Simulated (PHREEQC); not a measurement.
Part of a PHREEQC output (ion-association model, phreeqc.dat) (species under 1e-09 mol/kgw left out):

```
Initial solution 1.

-----------------------------Solution composition------------------------------

	Elements           Molality       Moles

	F                 5.600e-02   5.600e-02
	K                 4.200e-02   4.200e-02

----------------------------Description of solution----------------------------

                                       pH  =   3.619      Charge balance
                                       pe  =   4.000
    Specific Conductance (µS/cm,  25°C)  = 4748
                        Density (g/cm³)  =   0.99923
                               Volume (L)  =   1.00349
                        Activity of water  =   0.998
                 Ionic strength (mol/kgw)  =   4.228e-02
                       Mass of water (kg)  =   1.000e+00
                 Total alkalinity (eq/kg)  =  -1.400e-02
                       Temperature (°C)  =  25.00
                  Electrical balance (eq)  =  -2.569e-15
 Percent error, 100*(Cat-|An|)/(Cat+|An|)  =  -0.00
                               Iterations  =   8
                                  Total H  = 1.110264e+02
                                  Total O  = 5.550622e+01

----------------------------Distribution of species----------------------------

                                               Log       Log       Log    mole V
   Species          Molality    Activity  Molality  Activity     Gamma  cm³/mol

   H+              2.794e-04   2.404e-04    -3.554    -3.619    -0.065      0.00
   H2O             5.551e+01   9.984e-01     1.744    -0.001     0.000     18.07
F             5.600e-02
   F-              4.044e-02   3.326e-02    -1.393    -1.478    -0.085     -1.15
   HF              1.188e-02   1.199e-02    -1.925    -1.921     0.004     12.50
   HF2-            1.843e-03   1.531e-03    -2.735    -2.815    -0.081     22.23
K             4.200e-02
   K+              4.200e-02   3.460e-02    -1.377    -1.461    -0.084      9.15

------------------------------Saturation indices-------------------------------

  Phase               SI** log IAP   log K(298 K,   1 atm)

  H2(g)           -15.29    -18.39   -3.10  H2
  H2O(g)           -1.50     -0.00    1.50  H2O
  O2(g)           -52.71    -55.61   -2.89  O2

**For a gas, SI = log10(fugacity). Fugacity = pressure * phi / 1 atm.
  For ideal gases, phi = 1.
```

Q: What share of the F does its main species hold, and what mean charge does dissolved F carry?

A: F- holds 72 % of the F; over all its species the charge per F is -0.75.

No solid was allowed to form. Species that the database lacks are ignored. Rows of some solids may be left out of the saturation table. The pe isn't typed and stays at its default of 4, so the indices of metals, sulfur and redox gases mean little. The printed conductance leaves out ions that have no diffusion coefficient in the database.
